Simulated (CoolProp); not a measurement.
The fluid at 293.15 K and 0.00455 MPa is compressed adiabatically to 0.0108 MPa with isentropic efficiency 1. The same conditions are run with several fluids, on thermodynamics alone (safety and materials aside).

Model: reference Helmholtz-energy equation of state of each fluid (1,2-dichloroethane: Thol 2015; dry air: Lemmon 2000; neopentane: Lemmon 2006; R1234yf: Lemmon 2022; trans-2-butene: Lemmon 2005), in CoolProp. Blends and air are pseudo-pure fits.

Rank 1,2-dichloroethane, dry air, neopentane, R1234yf, trans-2-butene by work (kJ/kg), highest first.

dry air (82.5), trans-2-butene (39.1), neopentane (30.0), 1,2-dichloroethane (22.2), R1234yf (19.1)

| fluid | final temperature (K) | final density (kg/m³) |
|---|---|---|
| 1,2-dichloroethane | 319.9 | 0.404 |
| dry air | 375.1 | 0.100 |
| neopentane | 311.0 | 0.302 |
| R1234yf | 314.4 | 0.472 |
| trans-2-butene | 317.9 | 0.230 |
